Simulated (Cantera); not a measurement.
Input (Python, Cantera) and output of one run.

```python
import numpy as np
import cantera as ct

gas_names = """
    C CCL CCL2 CCL3 CCL4 CH CHCL CHCL3 CH2 CH2CL2 CH3 CH3CL CH4 C2 C2CL2 C2CL4 C2CL6 C2H C2HCL
    C2H2,acetylene C2H2,vinylidene C2H3,vinyl C2H4 C2H5 C2H6 C3 C3H3,propargyl C3H4,allene C3H4,propyne
    C3H4,cyclo- C3H5,allyl C3H6,propylene C3H6,cyclo- C3H7,n-propyl C3H7,i-propyl C3H8 C4 C4H2
    C4H4,1,3-cyclo- C4H6,butadiene C4H6,2-butyne C4H6,cyclo- C4H8,1-butene C4H8,cis2-buten
    C4H8,tr2-butene C4H8,isobutene C4H8,cyclo- C4H9,n-butyl C4H9,i-butyl C4H9,s-butyl C4H9,t-butyl
    C4H10,isobutane C4H10,n-butane C5 C5H6,1,3cyclo- C5H8,cyclo- C5H10,1-pentene C5H10,cyclo-
    C5H11,pentyl C5H11,t-pentyl C5H12,n-pentane C5H12,i-pentane CH3C(CH3)2CH3 C6H2 C6H5,phenyl C6H6
    C6H10,cyclo- C6H12,1-hexene C6H12,cyclo- C6H13,n-hexyl C7H7,benzyl C7H8 C7H14,1-heptene
    C7H15,n-heptyl C7H16,n-heptane C8H8,styrene C8H10,ethylbenz C8H16,1-octene C8H17,n-octyl
    C8H18,isooctane C8H18,n-octane C9H19,n-nonyl C10H8,naphthale C10H21,n-decyl C12H9,o-bipheny
    C12H10,bipheny CL CL2 H HCL H2 Si SiC SiC2 SiC4H12 SiCL SiCL2 SiCL3 SiCL4 SiH SiHCL3 SiH2 SiH2CL2
    SiH3 SiH3CL SiH4 Si2 Si2C Si3
""".split()
cond_names = """
    C(gr) C6H6(L) C7H8(L) C8H18(L),n-octa Si(cr) Si(L) SiC(b)
""".split()


def load(file, names, dense=False):
    # The tables refer to 1 bar. Condensed volumes are neglected.
    table = {s.name: s for s in ct.Species.list_from_file(file)}
    out = []
    for n in names:
        d = dict(table[n].input_data)
        d["thermo"] = dict(d["thermo"], **{"reference-pressure": 1e5})
        if dense:
            d["equation-of-state"] = {"model": "constant-volume", "density": "1e6 g/cm^3"}
        out.append(ct.Species.from_dict(d))
    return out


gas = ct.Solution(thermo="ideal-gas", species=load("nasa_gas.yaml", gas_names))
cond = {s.name: ct.Solution(thermo="fixed-stoichiometry", species=[s], name=s.name)
        for s in load("nasa_condensed.yaml", cond_names, dense=True)}
atoms = {
    'CH3Cl': {'C': 1, 'H': 3, 'CL': 1},
    'Si': {'Si': 1},
    'H2': {'H': 2},
}
top_T = {'C(gr)': 4500, 'SiC(b)': 3050}  # K; cautious upper limits of use, not melting points


def equilibrate(T, P, feed):
    n = {}
    for name, mol in feed.items():
        for a, k in atoms[name].items():
            n[a] = n.get(a, 0.0) + k * mol
    gas.TPX = T, P, n
    mass = sum(n.values()) * gas.mean_molecular_weight
    gas.equilibrate("TP")
    valid = [c for c in cond.values() if c.min_temp <= T <= top_T.get(c.name, c.max_temp)]
    mix = ct.Mixture([(gas, mass / gas.mean_molecular_weight)] + [(c, 0.0) for c in valid])
    mix.T, mix.P = T, P
    mix.equilibrate("TP", solver="vcs", rtol=1e-11, max_steps=5000)
    return mix


results = []
T = 2598  # K
P = 59000  # Pa
for m in [0.093, 0.11, 0.14, 0.17, 0.21, 0.26, 0.31, 0.39, 0.47, 0.58, 0.71]:
    feed = {'CH3Cl': 1, 'Si': m, 'H2': 0.48}  # mol
    mix = equilibrate(T, P, feed)
    results.append((T, P, feed, dict(zip(mix.species_names, mix.species_moles))))
    x = sorted(zip(gas.X, gas.species_names), reverse=True)
    print(f"T = {T:g} K  P = {P:g} Pa  n(Si) = {m:g} mol  gas = {mix.phase_moles(0):.4g} mol")
    print("   x: " + "  ".join(f"{s} {v:.3e}" for v, s in x if v > 1e-05))
    print("   condensed (mol): " + ("  ".join(f"{mix.phase(i).name} {mix.phase_moles(i):.4g}"
          for i in range(1, mix.n_phases) if mix.phase_moles(i) > 1e-12) or "none"))
```

Result:

```
T = 2598 K  P = 59000 Pa  n(Si) = 0.093 mol  gas = 2.557 mol
   x: H2 5.888e-01  HCL 3.131e-01  H 3.803e-02  SiCL2 3.009e-02  CL 1.418e-02  C2H2,acetylene 9.474e-03  SiCL 2.168e-03  Si 2.157e-03  SiC2 7.332e-04  SiCL3 4.385e-04  SiH 2.910e-04  Si2C 1.740e-04  SiH2 1.120e-04  C2HCL 6.729e-05  C4H2 6.316e-05  C2H 5.365e-05  CH3 2.993e-05  CH4 2.637e-05  C2H2,vinylidene 1.015e-05
   condensed (mol): C(gr) 0.9458
T = 2598 K  P = 59000 Pa  n(Si) = 0.11 mol  gas = 2.56 mol
   x: H2 5.931e-01  HCL 3.026e-01  H 3.817e-02  SiCL2 3.511e-02  CL 1.365e-02  C2H2,acetylene 9.544e-03  Si 2.715e-03  SiCL 2.627e-03  SiC2 9.229e-04  SiCL3 4.927e-04  SiH 3.676e-04  Si2C 2.757e-04  SiH2 1.419e-04  C2HCL 6.503e-05  C4H2 6.363e-05  C2H 5.385e-05  CH3 3.026e-05  CH4 2.675e-05  Si2 1.388e-05  C2H2,vinylidene 1.023e-05
   condensed (mol): C(gr) 0.9442
T = 2598 K  P = 59000 Pa  n(Si) = 0.14 mol  gas = 2.565 mol
   x: H2 6.000e-01  HCL 2.849e-01  SiCL2 4.349e-02  H 3.840e-02  CL 1.278e-02  C2H2,acetylene 9.656e-03  Si 3.839e-03  SiCL 3.477e-03  SiC2 1.305e-03  SiCL3 5.711e-04  Si2C 5.513e-04  SiH 5.228e-04  SiH2 2.031e-04  C4H2 6.438e-05  C2HCL 6.122e-05  C2H 5.417e-05  CH3 3.079e-05  Si2 2.775e-05  CH4 2.739e-05  C2H2,vinylidene 1.035e-05
   condensed (mol): C(gr) 0.9408
T = 2598 K  P = 59000 Pa  n(Si) = 0.17 mol  gas = 2.57 mol
   x: H2 6.049e-01  HCL 2.715e-01  SiCL2 4.970e-02  H 3.855e-02  CL 1.213e-02  C2H2,acetylene 9.734e-03  Si 4.869e-03  SiCL 4.186e-03  SiC2 1.655e-03  Si2C 8.869e-04  SiH 6.659e-04  SiCL3 6.194e-04  SiH2 2.597e-04  C4H2 6.490e-05  C2HCL 5.834e-05  C2H 5.439e-05  Si2 4.464e-05  CH3 3.117e-05  CH4 2.783e-05  C2H2,vinylidene 1.043e-05
   condensed (mol): C(gr) 0.9317  SiC(b) 0.005943
T = 2598 K  P = 59000 Pa  n(Si) = 0.21 mol  gas = 2.57 mol
   x: H2 6.049e-01  HCL 2.715e-01  SiCL2 4.970e-02  H 3.855e-02  CL 1.213e-02  C2H2,acetylene 9.734e-03  Si 4.869e-03  SiCL 4.186e-03  SiC2 1.655e-03  Si2C 8.869e-04  SiH 6.659e-04  SiCL3 6.194e-04  SiH2 2.597e-04  C4H2 6.490e-05  C2HCL 5.834e-05  C2H 5.439e-05  Si2 4.464e-05  CH3 3.117e-05  CH4 2.783e-05  C2H2,vinylidene 1.043e-05
   condensed (mol): C(gr) 0.8917  SiC(b) 0.04594
T = 2598 K  P = 59000 Pa  n(Si) = 0.26 mol  gas = 2.57 mol
   x: H2 6.049e-01  HCL 2.715e-01  SiCL2 4.970e-02  H 3.855e-02  CL 1.213e-02  C2H2,acetylene 9.734e-03  Si 4.869e-03  SiCL 4.186e-03  SiC2 1.655e-03  Si2C 8.869e-04  SiH 6.659e-04  SiCL3 6.194e-04  SiH2 2.597e-04  C4H2 6.490e-05  C2HCL 5.834e-05  C2H 5.439e-05  Si2 4.464e-05  CH3 3.117e-05  CH4 2.783e-05  C2H2,vinylidene 1.043e-05
   condensed (mol): C(gr) 0.8417  SiC(b) 0.09594
T = 2598 K  P = 59000 Pa  n(Si) = 0.31 mol  gas = 2.57 mol
   x: H2 6.049e-01  HCL 2.715e-01  SiCL2 4.970e-02  H 3.855e-02  CL 1.213e-02  C2H2,acetylene 9.734e-03  Si 4.869e-03  SiCL 4.186e-03  SiC2 1.655e-03  Si2C 8.869e-04  SiH 6.659e-04  SiCL3 6.194e-04  SiH2 2.597e-04  C4H2 6.490e-05  C2HCL 5.834e-05  C2H 5.439e-05  Si2 4.464e-05  CH3 3.117e-05  CH4 2.783e-05  C2H2,vinylidene 1.043e-05
   condensed (mol): C(gr) 0.7917  SiC(b) 0.1459
T = 2598 K  P = 59000 Pa  n(Si) = 0.39 mol  gas = 2.57 mol
   x: H2 6.049e-01  HCL 2.715e-01  SiCL2 4.970e-02  H 3.855e-02  CL 1.213e-02  C2H2,acetylene 9.734e-03  Si 4.869e-03  SiCL 4.186e-03  SiC2 1.655e-03  Si2C 8.869e-04  SiH 6.659e-04  SiCL3 6.194e-04  SiH2 2.597e-04  C4H2 6.490e-05  C2HCL 5.834e-05  C2H 5.439e-05  Si2 4.464e-05  CH3 3.117e-05  CH4 2.783e-05  C2H2,vinylidene 1.043e-05
   condensed (mol): C(gr) 0.7117  SiC(b) 0.2259
T = 2598 K  P = 59000 Pa  n(Si) = 0.47 mol  gas = 2.57 mol
   x: H2 6.049e-01  HCL 2.715e-01  SiCL2 4.970e-02  H 3.855e-02  CL 1.213e-02  C2H2,acetylene 9.734e-03  Si 4.869e-03  SiCL 4.186e-03  SiC2 1.655e-03  Si2C 8.869e-04  SiH 6.659e-04  SiCL3 6.194e-04  SiH2 2.597e-04  C4H2 6.490e-05  C2HCL 5.834e-05  C2H 5.439e-05  Si2 4.464e-05  CH3 3.117e-05  CH4 2.783e-05  C2H2,vinylidene 1.043e-05
   condensed (mol): C(gr) 0.6317  SiC(b) 0.3059
T = 2598 K  P = 59000 Pa  n(Si) = 0.58 mol  gas = 2.57 mol
   x: H2 6.049e-01  HCL 2.715e-01  SiCL2 4.970e-02  H 3.855e-02  CL 1.213e-02  C2H2,acetylene 9.734e-03  Si 4.869e-03  SiCL 4.186e-03  SiC2 1.655e-03  Si2C 8.869e-04  SiH 6.659e-04  SiCL3 6.194e-04  SiH2 2.597e-04  C4H2 6.490e-05  C2HCL 5.834e-05  C2H 5.439e-05  Si2 4.464e-05  CH3 3.117e-05  CH4 2.783e-05  C2H2,vinylidene 1.043e-05
   condensed (mol): C(gr) 0.5217  SiC(b) 0.4159
T = 2598 K  P = 59000 Pa  n(Si) = 0.71 mol  gas = 2.57 mol
   x: H2 6.049e-01  HCL 2.715e-01  SiCL2 4.970e-02  H 3.855e-02  CL 1.213e-02  C2H2,acetylene 9.734e-03  Si 4.869e-03  SiCL 4.186e-03  SiC2 1.655e-03  Si2C 8.869e-04  SiH 6.659e-04  SiCL3 6.194e-04  SiH2 2.597e-04  C4H2 6.490e-05  C2HCL 5.834e-05  C2H 5.439e-05  Si2 4.464e-05  CH3 3.117e-05  CH4 2.783e-05  C2H2,vinylidene 1.043e-05
   condensed (mol): C(gr) 0.3917  SiC(b) 0.5459
```

Method: chemical equilibrium by Gibbs-energy minimisation in Cantera with the NASA 1993 tables (ideal gas, pure condensed phases). The tables' values for SiCl, SiCl3 are old estimates; treat these amounts as uncertain. Gases not in the tables: Si2H6 and higher silanes.
